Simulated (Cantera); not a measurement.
**CH4 + CO2 + N2 (carbon deposition, reforming and gasification)**

A closed system holds: 1 mol CH4, 0.16 mol CO2, 0.81 mol N2, equilibrated at 100 Pa.

Cantera equilibrium calculation (NASA polynomials, part measured and part estimated; ideal gas, pure solids and liquids). Candidate condensed phases: C, C6H6, C7H8, C8H18, H2O; 136 gas species. Kinetics and transport are ignored.

```
T (°C)   x H2   x N2       x H    x CO     x HCN  x C2H2 (acetylene)     x HNC  n C(graphite)
------  -----  -----  --------  ------  --------  ------------------  --------  -------------
1152    0.639  0.259  0.000172   0.102  0.000246             2.25e-6   3.22e-6          0.839
1302    0.638  0.258   0.00105   0.102  0.000710             1.35e-5   1.51e-5          0.838
1452    0.634  0.257   0.00468   0.102   0.00169             5.84e-5   5.39e-5          0.834
1602    0.624  0.255    0.0164   0.101   0.00348            0.000198  0.000155          0.827
1752    0.597  0.249    0.0470  0.0998   0.00627            0.000540  0.000373          0.815
1902    0.539  0.239     0.113  0.0964   0.00996             0.00120  0.000758          0.796
2052    0.440  0.221     0.231  0.0904    0.0138             0.00215   0.00130          0.769
```
x: gas mole fraction; n: condensed amount in mol.

From 1152 °C to 2052 °C the condensed part is C(graphite). The main C-bearing gas is CO throughout. The share of C in condensed phases is highest at 1152 °C (72.3 %) and lowest at 2052 °C (66.3 %).
